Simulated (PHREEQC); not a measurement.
PHREEQC input (Pitzer model, pitzer.dat):

```
SOLUTION 1
  temp 25
  units mol/kgw
  pH 7 charge
  Cl 0.34077
  Mg 0.17
  S(6) 0.00082
  Na 0.00164
  K 0.00077
  C(4) 1 CO2(g) -3.4
END
```

Output (species under 1e-12 mol/kgw left out):

```
Initial solution 1.

-----------------------------Solution composition------------------------------

	Elements           Molality       Moles

	C(4)              1.644e-05   1.644e-05  Equilibrium with CO2(g)
	Cl                3.408e-01   3.408e-01
	K                 7.700e-04   7.700e-04
	Mg                1.700e-01   1.700e-01
	Na                1.640e-03   1.640e-03
	S(6)              8.200e-04   8.200e-04

----------------------------Description of solution----------------------------

                                       pH  =   5.530      Charge balance
                                       pe  =   4.000
    Specific Conductance (µS/cm,  25°C)  = 27585
                        Density (g/cm³)  =   1.01043
                               Volume (L)  =   1.00587
                        Activity of water  =   0.992
                 Ionic strength (mol/kgw)  =   5.132e-01
                       Mass of water (kg)  =   1.000e+00
                 Total alkalinity (eq/kg)  =  -1.695e-17
                       Total CO2 (mol/kg)  =   1.644e-05
                       Temperature (°C)  =  25.00
                  Electrical balance (eq)  =  -5.609e-12
 Percent error, 100*(Cat-|An|)/(Cat+|An|)  =  -0.00
                               Iterations  =  24
                         Gamma iterations  =   4
                      Osmotic coefficient  =   0.86810
                         Density of water  =   0.99704
                                  Total H  = 1.110124e+02
                                  Total O  = 5.550953e+01

----------------------------Distribution of species----------------------------

                                                    MacInnes  MacInnes
                                MacInnes       Log       Log       Log    mole V
   Species          Molality    Activity  Molality  Activity     Gamma  cm³/mol

   H+              3.683e-06   2.954e-06    -5.434    -5.530    -0.096      0.00
   OH-             7.697e-09   3.399e-09    -8.114    -8.469    -0.355     -2.90
   H2O             5.551e+01   9.920e-01     1.744    -0.003     0.000     18.07
C(4)          1.644e-05
   CO2             1.277e-05   1.355e-05    -4.894    -4.868     0.026     34.43
   HCO3-           3.673e-06   2.072e-06    -5.435    -5.684    -0.249     26.24
   MgCO3           1.321e-09   1.321e-09    -8.879    -8.879     0.000    -17.09
   CO3-2           5.764e-10   3.212e-11    -9.239   -10.493    -1.254     -0.88
Cl            3.408e-01
   Cl-             3.408e-01   2.207e-01    -0.468    -0.656    -0.189     18.70
K             7.700e-04
   K+              7.700e-04   5.346e-04    -3.114    -3.272    -0.158      9.57
Mg            1.700e-01
   Mg+2            1.700e-01   4.852e-02    -0.770    -1.314    -0.545    -20.55
   MgOH+           2.691e-08   2.530e-08    -7.570    -7.597    -0.027     (0)
   MgCO3           1.321e-09   1.321e-09    -8.879    -8.879     0.000    -17.09
Na            1.640e-03
   Na+             1.640e-03   1.209e-03    -2.785    -2.918    -0.132     -0.62
S(6)          8.200e-04
   SO4-2           8.200e-04   6.898e-05    -3.086    -4.161    -1.075     17.84
   HSO4-           2.855e-08   1.941e-08    -7.544    -7.712    -0.168     40.88

------------------------------Saturation indices-------------------------------

  Phase               SI** log IAP   log K(298 K,   1 atm)

  Arcanite         -8.83    -10.71   -1.88  K2SO4
  Bischofite       -7.24     -2.65    4.59  MgCl2:6H2O
  Brucite          -7.37    -18.25  -10.88  Mg(OH)2
  Burkeite        -35.55    -36.32   -0.77  Na6CO3(SO4)2
  Carnallite      -11.00     -6.58    4.42  KMgCl3:6H2O
  CO2(g)           -3.40     -4.87   -1.47  CO2	 Pressure   0.0 atm, phi 1.000
  Epsomite         -3.65     -5.50   -1.85  MgSO4:7H2O
  Glaserite       -17.25    -21.06   -3.80  NaK3(SO4)2
  H2O(g)           -1.51     -0.00    1.50  H2O
  Halite           -5.16     -3.57    1.58  NaCl
  Hexahydrite      -3.93     -5.50   -1.57  MgSO4:6H2O
  Kainite          -9.22     -9.41   -0.19  KMgClSO4:3H2O
  Kalicinite       -9.35    -19.29   -9.94  KHCO3
  Kieserite        -5.21     -5.48   -0.27  MgSO4:H2O
  Leonhardite      -4.60     -5.49   -0.89  MgSO4:4H2O
  Leonite         -12.22    -16.19   -3.98  K2Mg(SO4)2:4H2O
  Magnesite        -3.97    -11.81   -7.83  MgCO3
  MgCl2_2H2O      -17.19     -2.63   14.56  MgCl2:2H2O
  MgCl2_4H2O       -9.62     -2.64    6.98  MgCl2:4H2O
  Mirabilite       -8.79    -10.03   -1.24  Na2SO4:10H2O
  Misenite        -77.68    -88.48  -10.81  K8H6(SO4)7
  Nahcolite        -8.20    -18.94  -10.74  NaHCO3
  Natron          -15.54    -16.36   -0.82  Na2CO3:10H2O
  Pentahydrite     -4.21     -5.49   -1.28  MgSO4:5H2O
  Schoenite       -11.87    -16.20   -4.33  K2Mg(SO4)2:6H2O
  Sylvite          -4.83     -3.93    0.90  KCl
  Thenardite       -9.70    -10.00   -0.30  Na2SO4
  Trona           -23.89    -35.28  -11.38  Na3H(CO3)2:2H2O

**For a gas, SI = log10(fugacity). Fugacity = pressure * phi / 1 atm.
  For ideal gases, phi = 1.
```

This is a speciation only: nothing precipitates in the calculation. Rows of some solids may be left out of the saturation table. The pe isn't typed and stays at its default of 4, so the indices of metals, sulfur and redox gases mean little.
